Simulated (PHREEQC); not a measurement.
City or well water: an equilibrium model

Model water analysis in mmol/kgw, 20 °C, pH 6.69, pe 8.6:

```json
[
 {"constituent": "Na", "mmol/kgw": "1.84"},
 {"constituent": "K", "mmol/kgw": "0.00266"},
 {"constituent": "Ca", "mmol/kgw": "0.157"},
 {"constituent": "Mg", "mmol/kgw": "0.1"},
 {"constituent": "Cl", "mmol/kgw": "0.77"},
 {"constituent": "S(6)", "mmol/kgw": "0.533"},
 {"constituent": "Alkalinity (meq/kgw)", "mmol/kgw": "0.497"},
 {"constituent": "O(0) (counted as O atoms)", "mmol/kgw": "0.0111"},
 {"constituent": "Ba", "mmol/kgw": "0.0033"},
 {"constituent": "Zn", "mmol/kgw": "0.0161"}
]
```

Valence states are taken as typed.

All values are PHREEQC results (ion-association model, phreeqc.dat), not measurements.

```yaml
ionic_strength: 0.00310 mol/kgw
specific_conductance: 238 µS/cm
charge_balance_error: 1.3 %
```

| species | molality | activity | log γ |
|---|---|---|---|
| Na+ | 0.00184 | 0.00173 | -0.026 |
| Cl- | 0.000770 | 0.000725 | -0.026 |
| SO4-2 | 0.000514 | 0.000405 | -0.103 |
| HCO3- | 0.000494 | 0.000466 | -0.026 |
| CO2 | 0.000229 | 0.000229 | 0.000 |
| Ca+2 | 0.000148 | 0.000117 | -0.103 |
| Mg+2 | 9.34e-5 | 7.39e-5 | -0.102 |
| Zn+2 | 1.41e-5 | 1.11e-5 | -0.103 |
| CaSO4 | 8.10e-6 | 8.11e-6 | 0.000 |
| MgSO4 | 6.15e-6 | 6.15e-6 | 0.000 |
| O2 | 5.55e-6 | 5.55e-6 | 0.000 |
| NaSO4- | 3.60e-6 | 3.40e-6 | -0.026 |

Precipitation was switched off in this run. Examples of supersaturated solids here: Barite. Others may be too.
